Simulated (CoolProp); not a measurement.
n-dodecane at 355.15 K and 1.49 MPa is throttled through a valve to 0.589 MPa with no heat exchange. Each further row changes one setting.

Computed with CoolProp (reference Helmholtz-energy equation of state, Lemmon 2004). It is a short technical equation, of lower accuracy than the large ones.

```
case                       temperature change (K)  final density (kg/m³)
-------------------------  ----------------------  ---------------------
as stated                                    +0.3                    704
outlet pressure 0.177 MPa                    +0.5                    703
outlet pressure 0.766 MPa                    +0.3                    704
```
